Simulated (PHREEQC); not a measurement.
0.012 g of hydrous ferric oxide (600 m²/g; 0.2 weak and 0.005 strong sites per Fe, Dzombak-Morel constants, diffuse double layer) in 1 kg of water with 0.05 mol/kgw of an inert sodium salt and 7.7e-07 mol NaAsO2 and 3.9e-06 mol NaH2PO4, at 25 °C; the pH is set by adding NaOH or the inert anion's acid. The system is closed to oxygen. The system is closed to CO2. Nothing may precipitate in this run.

Computed with PHREEQC (ion-association model, wateq4f.dat).

Q: Predict As sorbed (%), P sorbed (%) at pH = 4, 7.33, 8.67, 9.33, 10.67.

A: 
```csv
pH,As sorbed (%),P sorbed (%)
4,44.2,99.9
7.33,79.7,91.3
8.67,78.5,17.9
9.33,64.3,2.2
10.67,9.3,0.0
```

H3PO4, which wateq4f.dat lacks, is added to it with the constant of phreeqc.dat.
